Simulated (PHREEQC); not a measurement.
Part of a PHREEQC output (ion-association model, phreeqc.dat) (species under 1e-09 mol/kgw left out):

```
Initial solution 1.

-----------------------------Solution composition------------------------------

	Elements           Molality       Moles

	Cu(2)             7.000e-02   7.000e-02
	N(5)              1.400e-01   1.400e-01
	Na                1.360e-03   1.360e-03
	S(6)              6.800e-04   6.800e-04

----------------------------Description of solution----------------------------

                                       pH  =   4.367      Charge balance
                                       pe  =   4.000
    Specific Conductance (µS/cm,  20°C)  = 11277
                        Density (g/cm³)  =   1.00947
                               Volume (L)  =   1.00372
                        Activity of water  =   0.996
                 Ionic strength (mol/kgw)  =   2.105e-01
                       Mass of water (kg)  =   1.000e+00
                 Total alkalinity (eq/kg)  =   2.116e-16
                       Temperature (°C)  =  20.00
                           Pressure (atm)  = 10.00
                  Electrical balance (eq)  =  -1.034e-13
 Percent error, 100*(Cat-|An|)/(Cat+|An|)  =  -0.00
                               Iterations  =   9
                                  Total H  = 1.110125e+02
                                  Total O  = 5.592899e+01

----------------------------Distribution of species----------------------------

                                               Log       Log       Log    mole V
   Species          Molality    Activity  Molality  Activity     Gamma  cm³/mol

   H+              5.393e-05   4.298e-05    -4.268    -4.367    -0.099      0.00
   H2O             5.551e+01   9.964e-01     1.744    -0.002     0.000     18.04
Cu(2)         7.000e-02
   Cu+2            6.957e-02   2.263e-02    -1.158    -1.645    -0.488    -25.65
   CuSO4           3.732e-04   3.918e-04    -3.428    -3.407     0.021     12.42
   Cu2(OH)2+2      2.329e-05   7.227e-06    -4.633    -5.141    -0.508     (0)
   CuOH+           7.302e-06   5.231e-06    -5.137    -5.281    -0.145     (0)
   Cu(OH)2         2.430e-07   2.551e-07    -6.614    -6.593     0.021     (0)
N(5)          1.400e-01
   NO3-            1.400e-01   9.689e-02    -0.854    -1.014    -0.160     29.38
Na            1.360e-03
   Na+             1.359e-03   1.016e-03    -2.867    -2.993    -0.126     -1.15
   NaSO4-          5.856e-07   4.361e-07    -6.232    -6.360    -0.128     17.67
S(6)          6.800e-04
   CuSO4           3.732e-04   3.918e-04    -3.428    -3.407     0.021     12.42
   SO4-2           3.057e-04   8.857e-05    -3.515    -4.053    -0.538     15.29
   NaSO4-          5.856e-07   4.361e-07    -6.232    -6.360    -0.128     17.67
   HSO4-           4.416e-07   3.295e-07    -6.355    -6.482    -0.127     40.26

------------------------------Saturation indices-------------------------------

  Phase               SI** log IAP   log K(293 K,  10 atm)

  H2(g)           -16.77    -19.87   -3.09  H2
  H2O(g)           -1.63     -0.00    1.63  H2O
  O2(g)           -51.44    -54.30   -2.86  O2

**For a gas, SI = log10(fugacity). Fugacity = pressure * phi / 1 atm.
  For ideal gases, phi = 1.
```

**Question.** What share of the S does its main species hold, and what mean charge does dissolved S carry?

**Answer.** CuSO4 holds 55 % of the S; over all its species the charge per S is -0.90.

No solid was allowed to form. Complexes and solids missing from the database can't appear. Rows of some solids may be left out of the saturation table. The pe isn't typed and stays at its default of 4, so the indices of metals, sulfur and redox gases mean little.
